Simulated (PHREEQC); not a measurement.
Part of a PHREEQC output (ion-association model, phreeqc.dat) (species under 1e-09 mol/kgw left out):

```
Initial solution 1.

-----------------------------Solution composition------------------------------

	Elements           Molality       Moles

	F                 1.766e-01   1.766e-01
	N(-3)             1.701e-01   1.701e-01
	Si                4.300e-05   4.300e-05

----------------------------Description of solution----------------------------

                                       pH  =   4.874      Charge balance
                                       pe  =   4.000
    Specific Conductance (µS/cm,  50°C)  = 28157
                        Density (g/cm³)  =   0.99135
                               Volume (L)  =   1.01521
                        Activity of water  =   0.994
                 Ionic strength (mol/kgw)  =   1.701e-01
                       Mass of water (kg)  =   1.000e+00
                 Total alkalinity (eq/kg)  =  -6.472e-03
                       Temperature (°C)  =  50.00
                  Electrical balance (eq)  =   8.352e-17
 Percent error, 100*(Cat-|An|)/(Cat+|An|)  =   0.00
                               Iterations  =  10
                                  Total H  = 1.116991e+02
                                  Total O  = 5.550622e+01

----------------------------Distribution of species----------------------------

                                               Log       Log       Log    mole V
   Species          Molality    Activity  Molality  Activity     Gamma  cm³/mol

   H+              1.676e-05   1.336e-05    -4.776    -4.874    -0.099      0.00
   OH-             5.741e-09   4.074e-09    -8.241    -8.390    -0.149     -3.16
   H2O             5.551e+01   9.942e-01     1.744    -0.003     0.000     18.23
F             1.766e-01
   F-              1.674e-01   1.188e-01    -0.776    -0.925    -0.149     -1.06
   HF              3.666e-03   3.812e-03    -2.436    -2.419     0.017     13.33
   HF2-            2.642e-03   1.964e-03    -2.578    -2.707    -0.129     23.07
   SiF6-2          4.300e-05   1.289e-05    -4.367    -4.890    -0.523     44.92
N(-3)         1.701e-01
   NH4+            1.701e-01   1.165e-01    -0.769    -0.934    -0.164     18.60
   NH3             2.425e-05   2.522e-05    -4.615    -4.598     0.017     24.87
Si            4.300e-05
   SiF6-2          4.300e-05   1.289e-05    -4.367    -4.890    -0.523     44.92

------------------------------Saturation indices-------------------------------

  Phase               SI** log IAP   log K(323 K,   1 atm)

  Chalcedony       -5.82     -9.10   -3.28  SiO2
  H2(g)           -17.86    -21.00   -3.14  H2
  H2O(g)           -0.92     -0.00    0.92  H2O
  NH3(g)           -5.92     -4.60    1.32  NH3
  O2(g)           -39.91    -42.94   -3.03  O2
  Quartz           -5.46     -9.10   -3.64  SiO2
  SiO2(a)          -6.58     -9.10   -2.52  SiO2

**For a gas, SI = log10(fugacity). Fugacity = pressure * phi / 1 atm.
  For ideal gases, phi = 1.
```

Question: What share of the F does its main species hold, and what mean charge does dissolved F carry?

Answer: F- holds 95 % of the F; over all its species the charge per F is -0.96.

This is a speciation only: nothing precipitates in the calculation. Species that the database lacks are ignored. Constants without temperature data keep their 25 °C values here. SiF6-2 is the database's only silicon fluoride. Rows of some solids may be left out of the saturation table. The pe isn't typed and stays at its default of 4, so the indices of metals, sulfur and redox gases mean little. Solids whose constants lack an enthalpy keep their 25 °C log K in the table.
